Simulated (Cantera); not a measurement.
Charge: 1 mol SiC, 0.11 mol CO2, a varied amount of H2, at 1.90 Pa.

Equilibrium computed with Cantera from the NASA thermochemical tables; the gas is ideal and each condensed phase is pure. Candidate condensed phases: C, C6H6, C7H8, C8H18, H2O, Si, SiC, SiO2; 123 gas species. Equilibrium is a limit: real reactors are often held back by kinetics, nucleation or transport.

**Question.** What condenses at these points (T in K, n(H2) in mol): (2100, 24); (1725, 480); (1500, 80); (2100, 480); (1650, 7.2); (1500, 24)?

**Answer.** 
```csv
T (K),n(H2) in mol,condensed phases,Si condensed (%)
2100,24,C,0.0
1725,480,C + SiC,54.4
1500,80,SiC,94.3
2100,480,gas only,0.0
1650,7.2,SiC,93.9
1500,24,SiC,94.4
```
